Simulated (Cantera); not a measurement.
A freely propagating, adiabatic, planar premixed flame of C₂H₆ : O₂ : N₂ = 1 : 2.5 : 9.5 (molar parts), equivalence ratio 1.4, unburnt at 575 K and 0.590 bar; mixture-averaged transport, grid criteria slope 0.08 and curve 0.16, no radiation.

Cantera simulation using GRI-Mech 3.0 (53 species, 325 reactions); the numbers are that mechanism's predictions, not measurements. Burning velocities carry a grid error of a few per cent, more on coarse grids.

Task: What does this change do: N2 9.5 to 12 parts?

Result: 
```
quantity                    before      after
------------------------  --------  ---------
laminar burning velocity  104 cm/s  67.1 cm/s
thermal thickness         0.559 mm   0.765 mm
peak x(C₂H)                7.98e-6    3.01e-6
peak x(HO₂)               0.000349   0.000305
peak x(HCO)                7.33e-5    3.74e-5
```
